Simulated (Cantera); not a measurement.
A perfectly stirred reactor is fed with CH₄ : CO₂ = 1 : 0.93 (molar parts), at 2030 Torr; it is held at 1898 K, and followed from long to short residence time.

Model: GRI-Mech 3.0 (53 species, 325 reactions), integrated in Cantera.

Question: What does this change do: temperature 1898 to 2223 K?

Answer: 
| quantity | before | after |
|---|---|---|
| x(CH₄) at τ = 1.90 s | 0.00645 | 0.000863 |
| x(CO₂) at τ = 1.90 s | 0.00520 | 0.000287 |
| x(CH₃) at τ = 1.90 s | 8.88e-5 | 9.03e-5 |
| x(H₂O₂) at τ = 1.90 s | <1e-12 | <1e-12 |
| x(CH₂O) at τ = 1.90 s | 3.03e-7 | 2.68e-7 |
| x(CH₄) at τ = 7.70 ms | 0.0579 | 0.00965 |
| x(CO₂) at τ = 7.70 ms | 0.0868 | 0.0129 |
| x(CH₃) at τ = 7.70 ms | 0.000952 | 0.00105 |
| x(H₂O₂) at τ = 7.70 ms | 1.64e-11 | 3.70e-11 |
| x(CH₂O) at τ = 7.70 ms | 9.83e-6 | 2.68e-6 |
